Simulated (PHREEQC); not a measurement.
Part of a PHREEQC output (ion-association model, wateq4f.dat) (species under 1e-09 mol/kgw left out):

```
Initial solution 1.

-----------------------------Solution composition------------------------------

	Elements           Molality       Moles

	Cu(2)             1.600e-02   1.600e-02
	S(6)              1.600e-02   1.600e-02

----------------------------Description of solution----------------------------

                                       pH  =   4.814      Charge balance
                                       pe  =   4.000
                        Activity of water  =   1.000
                 Ionic strength (mol/kgw)  =   4.213e-02
                       Mass of water (kg)  =   1.000e+00
                 Total alkalinity (eq/kg)  =   4.619e-12
                       Temperature (°C)  =  25.00
                  Electrical balance (eq)  =   6.758e-12
 Percent error, 100*(Cat-|An|)/(Cat+|An|)  =   0.00
                               Iterations  =   8
                                  Total H  = 1.110125e+02
                                  Total O  = 5.557024e+01

----------------------------Distribution of species----------------------------

                                               Log       Log       Log    mole V
   Species          Molality    Activity  Molality  Activity     Gamma  cm³/mol

   H+              1.781e-05   1.533e-05    -4.749    -4.814    -0.065      0.00
   H2O             5.551e+01   9.995e-01     1.744    -0.000     0.000     18.07
Cu(2)         1.600e-02
   Cu+2            1.051e-02   5.292e-03    -1.978    -2.276    -0.298     (0)
   CuSO4           5.459e-03   5.512e-03    -2.263    -2.259     0.004     (0)
   Cu2(OH)2+2      1.093e-05   5.210e-06    -4.961    -5.283    -0.322     (0)
   CuOH+           4.172e-06   3.451e-06    -5.380    -5.462    -0.082     (0)
   Cu(OH)2         4.655e-07   4.701e-07    -6.332    -6.328     0.004     (0)
S(6)          1.600e-02
   SO4-2           1.053e-02   5.101e-03    -1.977    -2.292    -0.315     (0)
   CuSO4           5.459e-03   5.512e-03    -2.263    -2.259     0.004     (0)
   HSO4-           9.147e-06   7.603e-06    -5.039    -5.119    -0.080     (0)

------------------------------Saturation indices-------------------------------

  Phase               SI** log IAP   log K(298 K,   1 atm)

  Antlerite         1.85     10.14    8.29  Cu3(OH)4SO4
  Brochantite       2.15     17.49   15.34  Cu4(OH)6SO4
  Chalcanthite     -1.93     -4.57   -2.64  CuSO4:5H2O
  Cu(OH)2          -1.29      7.35    8.64  Cu(OH)2
  CuOCuSO4         -8.75      2.78   11.53  CuO:CuSO4
  CuSO4            -7.58     -4.57    3.01  CuSO4
  H2(g)           -17.63    -20.78   -3.15  H2
  H2O(g)           -1.51     -0.00    1.51  H2O
  Langite           0.70     17.49   16.79  Cu4(OH)6SO4:H2O
  O2(g)           -47.93    -50.82   -2.89  O2
  Tenorite         -0.27      7.35    7.62  CuO

**For a gas, SI = log10(fugacity). Fugacity = pressure * phi / 1 atm.
  For ideal gases, phi = 1.
```

Problem. What share of the Cu does its main species hold, and what mean charge does dissolved Cu carry?

Solution. Cu+2 holds 66 % of the Cu; over all its species the charge per Cu is 1.32.

This is a speciation only: nothing precipitates in the calculation. Examples of supersaturated solids here: Antlerite, Brochantite. Others may be too. Rows of some solids may be left out of the saturation table. The pe isn't typed and stays at its default of 4, so the indices of metals, sulfur and redox gases mean little.
